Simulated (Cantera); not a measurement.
Standard-state values (1 bar) from the NASA 1993 polynomials, evaluated with Cantera. Values are per mole of reaction as written; species without (g) are pure solids or liquids, kept so even where they would boil at 1 bar.

Between 300 and 975 K, where is each reaction favourable under standard conditions?
- 3 Ca(OH)2 ⇌ 3 H2(g) + 2 O3(g) + 3 Ca(g)


- 3 Ca(OH)2 ⇌ 3 H2(g) + 2 O3(g) + 3 Ca(g): ΔG° is 3450 kJ at 300 K and 2747 kJ at 975 K; it stays positive (K < 1). ΔH° is 3727 kJ and ΔS° 1005 J/K at 975 K.
